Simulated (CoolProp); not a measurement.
A simple Rankine cycle with acetone: condensing at 325.15 K, boiler at 1.17 MPa, turbine inlet 549 K, turbine efficiency 0.65, pump efficiency 0.8, no recuperator. Each further row changes one setting.

The numbers come from the reference Helmholtz-energy equation of state, Lemmon 2006 in CoolProp. It is a short technical equation, of lower accuracy than the large ones.

```json
[
 {"case": "as stated", "thermal efficiency (%)": "13.0", "net work (kJ/kg)": "113", "heat in (kJ/kg)": "871", "turbine exit temperature (K)": "478.3", "volume ratio over the turbine": "12.4"},
 {"case": "condensing temperature 317.15 K", "thermal efficiency (%)": "14.0", "net work (kJ/kg)": "125", "heat in (kJ/kg)": "889", "turbine exit temperature (K)": "471.6", "volume ratio over the turbine": "16.4"},
 {"case": "boiler pressure 0.819 MPa", "thermal efficiency (%)": "11.4", "net work (kJ/kg)": "100", "heat in (kJ/kg)": "878", "turbine exit temperature (K)": "489.2", "volume ratio over the turbine": "8.69"},
 {"case": "turbine efficiency 0.55", "thermal efficiency (%)": "11.0", "net work (kJ/kg)": "95.4", "heat in (kJ/kg)": "871", "turbine exit temperature (K)": "488.0", "volume ratio over the turbine": "12.7"}
]
```
